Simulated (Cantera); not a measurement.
Mixture: 11.8 % C2H4, 17.6 % O2, 70.6 % N2, equivalence ratio 2.0, at 1.01 bar, adiabatic and at constant pressure. Ignition delay is the time to a rise of 400 K.

Model: GRI-Mech 3.0 (53 species, 325 reactions), integrated in Cantera. GRI-Mech 3.0 was tuned for natural gas; its chemistry of ethylene as a main component is partial and can be far from experiment.

**Question.** Predict: delay at 1000 K; delay at 1100 K; delay at 1200 K; delay at 1300 K; delay at 1400 K; delay at 1500 K; delay at 1600 K; apparent activation energy between 1400 and 1600 K.

**Answer.** 
```json
{
 "delay at 1000 K": "0.293 s",
 "delay at 1100 K": "10.9 ms",
 "delay at 1200 K": "0.589 ms",
 "delay at 1300 K": "0.105 ms",
 "delay at 1400 K": "46.5 µs",
 "delay at 1500 K": "27.8 µs",
 "delay at 1600 K": "18.9 µs",
 "apparent activation energy between 1400 and 1600 K": "84 kJ/mol"
}
```
